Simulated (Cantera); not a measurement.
A perfectly stirred reactor is fed with 0.456 % C2H6, 0.318 % O2, 99.2 % N2, equivalence ratio 5.0, at 4.93 atm; it is held at 1050 K, and followed from long to short residence time.

Detailed kinetics in Cantera: GRI-Mech 3.0 (53 species, 325 reactions). GRI-Mech 3.0 stops at C3 and has no aromatics, soot or wall deposition, so with more carbon than oxygen in the feed, carbon stays in small species such as C2H2 where larger ones or solid carbon would form.

x: mole fraction; the columns are a selection and need not sum to one.

```csv
τ (s),x C2H6,x O2,x OH,x CH3,x CH4,x HO2
21,0.000124,?,1.23e-10,1.90e-7,0.00190,5.16e-8
5.5,0.000212,?,4.58e-10,3.34e-7,0.00164,1.53e-7
1.5,0.000380,?,1.73e-9,5.42e-7,0.00125,4.42e-7
0.39,0.000699,?,6.67e-9,8.05e-7,0.000744,1.33e-6
0.10,0.00125,?,2.25e-8,9.75e-7,0.000307,3.89e-6
0.027,0.00242,?,4.34e-8,5.16e-7,4.85e-5,1.02e-5
0.0072,0.00456,0.00317,7.05e-11,2.42e-8,3.44e-7,6.02e-7
0.0019,0.00456,0.00318,1.13e-11,2.97e-8,1.10e-7,1.33e-7
0.00050,0.00456,0.00318,2.69e-12,2.08e-8,2.02e-8,2.06e-8
0.00013,0.00456,0.00318,<1e-12,8.68e-9,2.19e-9,1.81e-9
```

Task: Fill in the missing entries.

Result: 
- 21, x O2: 4.77e-5
- 5.5, x O2: 9.96e-5
- 1.5, x O2: 0.000209
- 0.39, x O2: 0.000455
- 0.10, x O2: 0.000972
- 0.027, x O2: 0.00210
